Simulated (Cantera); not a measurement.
Charge: 1 mol n-butane, 37 mol H₂, equilibrated at 400000 Pa.

These are equilibrium values from Cantera (NASA tables, ideal gas, pure condensed phases), not measurements of a reactor. Candidate condensed phases: C, C₆H₆, C₇H₈, C₈H₁₈; 76 gas species. Equilibrium is a limit: real reactors are often held back by kinetics, nucleation or transport. All values below are at 1950 °C.

Base state: H₂ 0.993, H 0.00319, C₂H₂ (acetylene) 0.00288, CH₄ 0.000987, CH₃ 6.05e-5, C₂H₄ 2.52e-5 (mole fractions); condensed: C(graphite).

Q: What changes in the equilibrium state with this change: n-butane replaced by acetone?

A: 
```json
[
 {"species": "H₂", "before": "0.993", "after": "0.969"},
 {"species": "CO", "before": "0", "after": "0.0244"},
 {"species": "H", "before": "0.00319", "after": "0.00315"},
 {"species": "C₂H₂ (acetylene)", "before": "0.00288", "after": "0.00281"},
 {"species": "CH₄", "before": "0.000987", "after": "0.000939"},
 {"species": "C₂H₄", "before": "2.52e-5", "after": "2.39e-5"},
 {"species": "CH₃", "before": "6.05e-5", "after": "5.83e-5"},
 {"species": "C(graphite), mol", "before": "3.71", "after": "1.73"}
]
```
The feed counts by its element totals alone. Further candidate phases: H₂O.
